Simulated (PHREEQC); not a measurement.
## Metal-bearing waste water: speciation

A solution holds 0.002 mol Pb(NO3)2, 0.00015 mol CaCl2 and 0.2 mol H2SO4 per kg of water, at 25 °C. It is in equilibrium with CO2 at log p = -3.4 (atm). Otherwise closed; pH follows from the charge balance.

Computed with PHREEQC (ion-association model, phreeqc.dat).

Question: Give the saturation index SI = log(IAP/K) of Anglesite (PbSO4), Gypsum (CaSO4:2H2O), before anything precipitates. Which could form?

Answer: Anglesite +2.06; Gypsum -2.21. Supersaturated: Anglesite. (pH 0.74.)

A positive SI says that a solid can form, not how fast.
